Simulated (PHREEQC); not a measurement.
Part of a PHREEQC output (ion-association model, phreeqc.dat) (species under 1e-09 mol/kgw left out):

```
Initial solution 1.

-----------------------------Solution composition------------------------------

	Elements           Molality       Moles

	Mg                7.100e-05   7.100e-05
	S(6)              2.710e-01   2.710e-01
	Zn                8.800e-04   8.800e-04

----------------------------Description of solution----------------------------

                                       pH  =   0.630      Charge balance
                                       pe  =   4.000
    Specific Conductance (µS/cm,  25°C)  = 90663
                        Density (g/cm³)  =   1.01366
                               Volume (L)  =   1.01280
                        Activity of water  =   0.990
                 Ionic strength (mol/kgw)  =   3.355e-01
                       Mass of water (kg)  =   1.000e+00
                 Total alkalinity (eq/kg)  =  -5.400e-01
                       Temperature (°C)  =  25.00
                           Pressure (atm)  = 10.00
                  Electrical balance (eq)  =   4.501e-13
 Percent error, 100*(Cat-|An|)/(Cat+|An|)  =   0.00
                               Iterations  =  10
                                  Total H  = 1.115524e+02
                                  Total O  = 5.659002e+01

----------------------------Distribution of species----------------------------

                                               Log       Log       Log    mole V
   Species          Molality    Activity  Molality  Activity     Gamma  cm³/mol

   H+              3.015e-01   2.347e-01    -0.521    -0.630    -0.109      0.00
   H2O             5.551e+01   9.903e-01     1.744    -0.004     0.000     18.06
Mg            7.100e-05
   Mg+2            4.685e-05   1.448e-05    -4.329    -4.839    -0.510    -20.66
   MgSO4           2.415e-05   2.609e-05    -4.617    -4.584     0.034      5.86
S(6)          2.710e-01
   HSO4-           2.385e-01   1.745e-01    -0.623    -0.758    -0.136     40.74
   SO4-2           3.208e-02   7.717e-03    -1.494    -2.113    -0.619     16.53
   ZnSO4           2.396e-04   2.588e-04    -3.621    -3.587     0.034     21.71
   Zn(SO4)2-2      5.763e-05   1.652e-05    -4.239    -4.782    -0.543     -8.58
   MgSO4           2.415e-05   2.609e-05    -4.617    -4.584     0.034      5.86
Zn            8.800e-04
   Zn+2            5.828e-04   1.446e-04    -3.234    -3.840    -0.605    -24.25
   ZnSO4           2.396e-04   2.588e-04    -3.621    -3.587     0.034     21.71
   Zn(SO4)2-2      5.763e-05   1.652e-05    -4.239    -4.782    -0.543     -8.58

------------------------------Saturation indices-------------------------------

  Phase               SI** log IAP   log K(298 K,  10 atm)

  H2(g)            -9.31    -12.41   -3.11  H2
  H2O(g)           -1.50     -0.00    1.50  H2O
  O2(g)           -64.67    -67.57   -2.90  O2
  Zn(OH)2(e)      -14.09     -2.59   11.50  Zn(OH)2

**For a gas, SI = log10(fugacity). Fugacity = pressure * phi / 1 atm.
  For ideal gases, phi = 1.
```

Task: What share of the S does its main species hold, and what mean charge does dissolved S carry?

Result: HSO4- holds 88 % of the S; over all its species the charge per S is -1.12.

This is a speciation only: nothing precipitates in the calculation. Rows of some solids may be left out of the saturation table. The pe isn't typed and stays at its default of 4, so the indices of metals, sulfur and redox gases mean little.
